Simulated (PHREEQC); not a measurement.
Part of a PHREEQC output (ion-association model, wateq4f.dat) (species under 1e-09 mol/kgw left out):

```
Initial solution 1.

-----------------------------Solution composition------------------------------

	Elements           Molality       Moles

	K                 6.000e-03   6.000e-03
	Na                1.200e-03   1.200e-03
	Si                3.000e-03   3.000e-03

----------------------------Description of solution----------------------------

                                       pH  =  11.419      Charge balance
                                       pe  =   4.000
                        Activity of water  =   1.000
                 Ionic strength (mol/kgw)  =   7.291e-03
                       Mass of water (kg)  =   1.000e+00
                 Total alkalinity (eq/kg)  =   7.200e-03
                       Temperature (°C)  =  30.00
                  Electrical balance (eq)  =  -7.380e-15
 Percent error, 100*(Cat-|An|)/(Cat+|An|)  =  -0.00
                               Iterations  =   8
                                  Total H  = 1.110256e+02
                                  Total O  = 5.552238e+01

----------------------------Distribution of species----------------------------

                                               Log       Log       Log    mole V
   Species          Molality    Activity  Molality  Activity     Gamma  cm³/mol

   OH-             4.166e-03   3.800e-03    -2.380    -2.420    -0.040     (0)
   H2O             5.551e+01   9.998e-01     1.744    -0.000     0.000     18.09
K             6.000e-03
   K+              6.000e-03   5.473e-03    -2.222    -2.262    -0.040     (0)
Na            1.200e-03
   Na+             1.200e-03   1.097e-03    -2.921    -2.960    -0.039     (0)
Si            3.000e-03
   H3SiO4-         2.853e-03   2.605e-03    -2.545    -2.584    -0.039     (0)
   H2SiO4-2        9.069e-05   6.382e-05    -4.042    -4.195    -0.153     (0)
   H4SiO4          5.674e-05   5.684e-05    -4.246    -4.245     0.001     (0)

------------------------------Saturation indices-------------------------------

  Phase               SI** log IAP   log K(303 K,   1 atm)

  Chalcedony       -0.75     -4.25   -3.49  SiO2
  Cristobalite     -0.72     -4.25   -3.52  SiO2
  H2(g)           -30.84    -34.01   -3.17  H2
  H2O(g)           -1.38     -0.00    1.38  H2O
  O2(g)           -19.85    -22.77   -2.93  O2
  Quartz           -0.34     -4.25   -3.91  SiO2
  Silicagel        -1.28     -4.25   -2.96  SiO2
  SiO2(a)          -1.57     -4.25   -2.67  SiO2

**For a gas, SI = log10(fugacity). Fugacity = pressure * phi / 1 atm.
  For ideal gases, phi = 1.
```

Question: What share of the Si does its main species hold, and what mean charge does dissolved Si carry?

Answer: H3SiO4- holds 95 % of the Si; over all its species the charge per Si is -1.01.

No solid was allowed to form. Rows of some solids may be left out of the saturation table. The pe isn't typed and stays at its default of 4, so the indices of metals, sulfur and redox gases mean little.
